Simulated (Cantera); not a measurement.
# Adiabatic ignition

An adiabatic, constant-pressure homogeneous reactor starts with CH4 : O2 : N2 = 1 : 2.74 : 10.3 (molar parts), equivalence ratio 0.73, at 1525 K and 12000 Torr.

Cantera simulation using GRI-Mech 3.0 (53 species, 325 reactions); the numbers are that mechanism's predictions, not measurements. The pressure lies above the range GRI-Mech 3.0 was tuned for (to about 10 atm).

```json
[
 {"t (s)": "3.00e-6", "T (K)": "1525", "x CH4": "0.0712", "x O2": "0.195", "x C2H": "<1e-12", "x H2O2": "1.25e-7", "x H": "1.37e-8", "x CH2CO": "<1e-12"},
 {"t (s)": "8.05e-6", "T (K)": "1525", "x CH4": "0.0712", "x O2": "0.195", "x C2H": "<1e-12", "x H2O2": "3.06e-7", "x H": "4.21e-8", "x CH2CO": "2.04e-11"},
 {"t (s)": "2.16e-5", "T (K)": "1526", "x CH4": "0.0708", "x O2": "0.195", "x C2H": "<1e-12", "x H2O2": "6.76e-7", "x H": "1.90e-7", "x CH2CO": "1.03e-8"},
 {"t (s)": "5.79e-5", "T (K)": "1543", "x CH4": "0.0672", "x O2": "0.192", "x C2H": "<1e-12", "x H2O2": "5.16e-6", "x H": "1.53e-6", "x CH2CO": "3.00e-6"},
 {"t (s)": "0.000155", "T (K)": "2780", "x CH4": "<1e-12", "x O2": "0.0524", "x C2H": "<1e-12", "x H2O2": "1.45e-6", "x H": "0.00104", "x CH2CO": "<1e-12"},
 {"t (s)": "0.000417", "T (K)": "2769", "x CH4": "<1e-12", "x O2": "0.0490", "x C2H": "<1e-12", "x H2O2": "1.38e-6", "x H": "0.000991", "x CH2CO": "<1e-12"},
 {"t (s)": "0.00112", "T (K)": "2761", "x CH4": "<1e-12", "x O2": "0.0466", "x C2H": "<1e-12", "x H2O2": "1.33e-6", "x H": "0.000961", "x CH2CO": "<1e-12"},
 {"t (s)": "0.00300", "T (K)": "2760", "x CH4": "<1e-12", "x O2": "0.0463", "x C2H": "<1e-12", "x H2O2": "1.33e-6", "x H": "0.000957", "x CH2CO": "<1e-12"},
 {"t (s)": "0.00805", "T (K)": "2760", "x CH4": "<1e-12", "x O2": "0.0463", "x C2H": "<1e-12", "x H2O2": "1.33e-6", "x H": "0.000957", "x CH2CO": "<1e-12"},
 {"t (s)": "0.0216", "T (K)": "2760", "x CH4": "<1e-12", "x O2": "0.0463", "x C2H": "<1e-12", "x H2O2": "1.33e-6", "x H": "0.000957", "x CH2CO": "<1e-12"},
 {"t (s)": "0.0579", "T (K)": "2760", "x CH4": "<1e-12", "x O2": "0.0463", "x C2H": "<1e-12", "x H2O2": "1.33e-6", "x H": "0.000957", "x CH2CO": "<1e-12"},
 {"t (s)": "0.155", "T (K)": "2760", "x CH4": "<1e-12", "x O2": "0.0463", "x C2H": "<1e-12", "x H2O2": "1.33e-6", "x H": "0.000957", "x CH2CO": "<1e-12"},
 {"t (s)": "0.417", "T (K)": "2760", "x CH4": "<1e-12", "x O2": "0.0463", "x C2H": "<1e-12", "x H2O2": "1.33e-6", "x H": "0.000957", "x CH2CO": "<1e-12"},
 {"t (s)": "1.12", "T (K)": "2760", "x CH4": "<1e-12", "x O2": "0.0463", "x C2H": "<1e-12", "x H2O2": "1.33e-6", "x H": "0.000957", "x CH2CO": "<1e-12"},
 {"t (s)": "3.00", "T (K)": "2760", "x CH4": "<1e-12", "x O2": "0.0463", "x C2H": "<1e-12", "x H2O2": "1.33e-6", "x H": "0.000957", "x CH2CO": "<1e-12"}
]
```
x: mole fraction; the columns are a selection and need not sum to one.

- time of steepest temperature rise = 88.8 µs
- temperature at 3.00 s = 2760 K
- equilibrium temperature = 2760 K
- x(CH4) at 3.00 s = <1e-12 (gas-phase equilibrium <1e-12)
- x(O2) at 3.00 s = 0.0463 (gas-phase equilibrium 0.0463)
- x(C2H) at 3.00 s = <1e-12 (gas-phase equilibrium <1e-12)
